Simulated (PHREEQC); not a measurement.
PHREEQC input (ion-association model, wateq4f.dat):

```
SOLUTION 1
  temp 90
  units mol/kgw
  pH 7 charge
  N(5) 0.201
  Ag 0.15
  Zn 0.013
END
```

Output:

```
Initial solution 1.

-----------------------------Solution composition------------------------------

	Elements           Molality       Moles

	Ag                1.500e-01   1.500e-01
	N(5)              2.010e-01   2.010e-01
	Zn                1.300e-02   1.300e-02

----------------------------Description of solution----------------------------

                                       pH  =   1.713      Charge balance
                                       pe  =   4.000
                        Activity of water  =   0.993
                 Ionic strength (mol/kgw)  =   2.076e-01
                       Mass of water (kg)  =   1.000e+00
                 Total alkalinity (eq/kg)  =  -2.500e-02
                       Temperature (°C)  =  90.00
                  Electrical balance (eq)  =   2.489e-16
 Percent error, 100*(Cat-|An|)/(Cat+|An|)  =   0.00
                               Iterations  =   9
                                  Total H  = 1.110374e+02
                                  Total O  = 5.610922e+01

----------------------------Distribution of species----------------------------

                                               Log       Log       Log    mole V
   Species          Molality    Activity  Molality  Activity     Gamma  cm³/mol

   H+              2.500e-02   1.935e-02    -1.602    -1.713    -0.111      0.00
   OH-             2.838e-11   1.906e-11   -10.547   -10.720    -0.173     (0)
   H2O             5.551e+01   9.935e-01     1.744    -0.003     0.000     18.66
Ag            1.500e-01
   Ag+             1.436e-01   1.024e-01    -0.843    -0.990    -0.147     (0)
   AgNO3           6.409e-03   6.723e-03    -2.193    -2.172     0.021     (0)
   AgOH            5.014e-12   5.260e-12   -11.300   -11.279     0.021     (0)
   Ag(OH)2-        3.786e-22   2.701e-22   -21.422   -21.569    -0.147     (0)
H(0)          2.970e-15
   H2              1.485e-15   1.558e-15   -14.828   -14.808     0.021     (0)
N(5)          2.010e-01
   NO3-            1.946e-01   1.280e-01    -0.711    -0.893    -0.182     (0)
   AgNO3           6.409e-03   6.723e-03    -2.193    -2.172     0.021     (0)
O(0)          0.000e+00
   O2              0.000e+00   0.000e+00   -45.569   -45.548     0.021     (0)
Zn            1.300e-02
   Zn+2            1.300e-02   3.642e-03    -1.886    -2.439    -0.553     (0)
   ZnOH+           1.647e-08   1.175e-08    -7.783    -7.930    -0.147     (0)
   Zn(OH)2         1.153e-16   1.209e-16   -15.938   -15.918     0.021     (0)
   Zn(OH)3-        2.753e-26   1.963e-26   -25.560   -25.707    -0.147     (0)
   Zn(OH)4-2       6.172e-37   1.598e-37   -36.210   -36.796    -0.587     (0)

------------------------------Saturation indices-------------------------------

  Phase               SI** log IAP   log K(363 K,   1 atm)

  Ag2O             -9.77      1.44   11.21  Ag2O
  AgMetal           5.21     -4.99  -10.20  Ag
  H2(g)           -11.43    -14.81   -3.38  H2
  H2O(g)           -0.13     -0.00    0.13  H2O
  O2(g)           -42.43    -45.55   -3.11  O2
  Zincite(c)       -7.29      0.99    8.27  ZnO
  Zn(NO3)2:6H2O    -8.40     -4.24    4.16  Zn(NO3)2:6H2O
  Zn(OH)2-a       -11.47      0.98   12.45  Zn(OH)2
  Zn(OH)2-b       -10.77      0.98   11.75  Zn(OH)2
  Zn(OH)2-c       -11.22      0.98   12.20  Zn(OH)2
  Zn(OH)2-e       -10.52      0.98   11.50  Zn(OH)2
  Zn(OH)2-g       -10.73      0.98   11.71  Zn(OH)2
  ZnMetal         -31.37    -10.44   20.93  Zn
  ZnO(a)          -10.32      0.99   11.31  ZnO

**For a gas, SI = log10(fugacity). Fugacity = pressure * phi / 1 atm.
  For ideal gases, phi = 1.
```

This is a speciation only: nothing precipitates in the calculation. Complexes and solids missing from the database can't appear. Constants without temperature data keep their 25 °C values here. Rows of some solids may be left out of the saturation table. The pe isn't typed and stays at its default of 4, so the indices of metals, sulfur and redox gases mean little. Solids whose constants lack an enthalpy keep their 25 °C log K in the table.
